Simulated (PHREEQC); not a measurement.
Dissolve 6.6 mmol/kgw CaCl2, 4.7 mmol/kgw Na2HPO4 and 0.37 mmol/kgw H4SiO4 at 45 °C. Closed to the air; pH follows from the charge balance.

Model: ion-association model, phreeqc.dat, run in PHREEQC.

```json
[
 {"quantity": "pH", "before": "7.70", "after": "8.72"},
 {"quantity": "ionic strength (mol/kgw)", "before": "0.0241", "after": "0.0205"},
 {"quantity": "H3SiO4- (mol/kgw)", "before": "5.84e-6", "after": "5.33e-5"},
 {"quantity": "SI of Chalcedony (SiO2)", "before": "-0.10", "after": "-0.16"}
]
```

**Question.** Name the change that produced these shifts.
A. Na2HPO4 left out
B. CaCl2 from 0.0066 to 0.0033 mol/kgw
C. CaCl2 replaced by (CH3)4NCl at the same molality
D. CaCl2 from 0.0066 to 0.0132 mol/kgw
E. temperature from 45 to 5 °C

**Answer.** C, CaCl2 replaced by (CH3)4NCl at the same molality

Precipitation was switched off in this run. Some of these states are supersaturated (in Hydroxyapatite, Quartz (slow to form), for instance). Away from 25 °C the constants follow the database's enthalpies or fits; those with neither stay at their 25 °C values.
